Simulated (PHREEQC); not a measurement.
Model water analysis in mg/kgw, 90 °C, pH 7.1:

```tsv
constituent	mg/kgw
Na	1700
K	65.5
Ca	243
Mg	212
Cl	3070
S(6) as SO4	880
Alkalinity as HCO3	10.3
Sr	241
```

Valence states are taken as typed.

All values are PHREEQC results (Pitzer model, pitzer.dat), not measurements.

Question: The ionic strength comes out as 0.135 mol/kgw. What activity coefficients do Sr+2, SO4-2, HCO3-, MgOH+, Ca+2 get?

Answer: Sr+2 0.26, SO4-2 0.19, HCO3- 0.74, MgOH+ 0.81, Ca+2 0.24. Single-ion values are on the MacInnes scale.

This is a speciation only: nothing precipitates in the calculation. Saturation is exceeded, for instance for Celestite; the values hold only as long as no solid forms. Species that the database lacks are ignored. Constants without temperature data keep their 25 °C values here.
